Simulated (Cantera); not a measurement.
An adiabatic, constant-pressure homogeneous reactor starts with C₂H₄ : O₂ : N₂ = 1 : 2.5 : 9.4 (molar parts), equivalence ratio 1.2, at 1448 K and 1.01 bar. Integrator tolerance rtol = 1e-08.

Model: GRI-Mech 3.0 (53 species, 325 reactions), integrated in Cantera. GRI-Mech 3.0 was tuned for natural gas; its chemistry of ethylene as a main component is partial and can be far from experiment.

```tsv
quantity	before	after
time of steepest temperature rise	42.0 µs	37.1 µs
temperature at 2.00 s	2837 K	2845 K
equilibrium temperature	2837 K	2845 K
x(C₂H₄) at 2.00 s	<1e-12 (gas-phase equilibrium <1e-12)	<1e-12 (gas-phase equilibrium <1e-12)
x(O₂) at 2.00 s	0.0118 (gas-phase equilibrium 0.0118)	0.0121 (gas-phase equilibrium 0.0121)
x(H₂O) at 2.00 s	0.103 (gas-phase equilibrium 0.103)	0.102 (gas-phase equilibrium 0.102)
x(CO) at 2.00 s	0.0887 (gas-phase equilibrium 0.0887)	0.0894 (gas-phase equilibrium 0.0894)
x(NO) at 2.00 s	0.00850 (gas-phase equilibrium 0.00850)	0.00870 (gas-phase equilibrium 0.00870)
```

**Question.** What was changed between the two runs?
A. initial temperature 1448 to 1800 K
B. O2 2.5 to 1.1 parts
C. initial temperature 1448 to 1475 K
D. N2 9.4 to 16 parts

**Answer.** C, initial temperature 1448 to 1475 K
